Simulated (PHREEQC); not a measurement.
**Ultrapure water in contact with air or piping**

A made-up water analysis in mmol/kgw, 25 °C, pH 6.61, pe 10: Na 0.0138; K 0.00291; Ca 0.000682; Mg 0.00673; Cl 0.0123; S(6) 0.00021; Alkalinity (meq/kgw) 0.0181; Ba 0.000356.

Na is adjusted to close the charge balance.
Valence states are taken as typed.

All values are PHREEQC results (ion-association model, wateq4f.dat), not measurements.

Each row changes one thing in this solution. This is a speciation only: nothing precipitates in the calculation.

```csv
case,HCO3- (mol/kgw),CO2 (mol/kgw),CO3-2 (mol/kgw),MgHCO3+ (mol/kgw),MgSO4 (mol/kgw),CaHCO3+ (mol/kgw),SI of Barite (BaSO4),SI of Magnesite (MgCO3)
as made,1.83e-5,1.00e-5,3.57e-9,1.40e-9,3.12e-10,1.55e-10,-3.18,-5.62
Ca from 0.000682 to 0.000341 mmol/kgw,1.83e-5,1.00e-5,3.57e-9,1.40e-9,3.12e-10,7.73e-11,-3.18,-5.62
pH from 6.61 to 7.61 at the same alkalinity,1.76e-5,9.67e-7,3.44e-8,1.35e-9,3.12e-10,1.49e-10,-3.18,-4.63
pH from 6.61 to 5.61 at the same alkalinity,2.06e-5,0.000113,4.02e-10,1.57e-9,3.11e-10,1.74e-10,-3.18,-6.56
temperature from 25 to 60 °C at the same typed pH,1.79e-5,8.53e-6,5.38e-9,1.78e-9,6.95e-10,2.01e-10,-3.55,-4.96
```

At this temperature some constants are extrapolated from 25 °C, and those without enthalpy data are left unchanged.
